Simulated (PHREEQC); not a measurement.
Predominance of Fe at 10 °C: total Fe 3e-07 mol/kgw, in an inert sodium salt; pH is set by adding NaOH or an inert acid, and the ionic strength runs from 0.010 to 0.14 mol/kgw over the map. No CO2 enters from the air. The second axis is log10 of total F in mol/kgw; Fe is present as Fe(3), under 0.21 atm of O2. Only these solids could form: Hematite.  Each point names the form that holds most of the Fe.

Equilibrium calculation in PHREEQC: ion-association model, wateq4f.dat.

```
log total F | pH from 1 to 13 in steps of 0.75
  -2.6 | CDDEAAAAAAAAAAAAA
  -3.1 | CCDAAAAAAAAAAAAAA
  -3.6 | CCDAAAAAAAAAAAAAA
  -4.1 | BCAAAAAAAAAAAAAAA
  -4.6 | BBAAAAAAAAAAAAAAA
  -5.1 | BBAAAAAAAAAAAAAAA
  -5.6 | BBAAAAAAAAAAAAAAA
  -6.1 | BBAAAAAAAAAAAAAAA
  -6.6 | BBAAAAAAAAAAAAAAA
  -7.1 | BBAAAAAAAAAAAAAAA
  -7.6 | BBAAAAAAAAAAAAAAA
  -8.1 | BBAAAAAAAAAAAAAAA
  -8.6 | BBAAAAAAAAAAAAAAA
```

Key: A = Hematite (solid), B = Fe+3, C = FeF+2, D = FeF2+, E = FeF3 (aq).

Phases and species missing from the database can't appear, and slow reactions may keep a real system off this map. At this temperature some constants are extrapolated from 25 °C, and those without enthalpy data are left unchanged. Fluoro complexes past AlF4- and FeF3 are missing from the database.
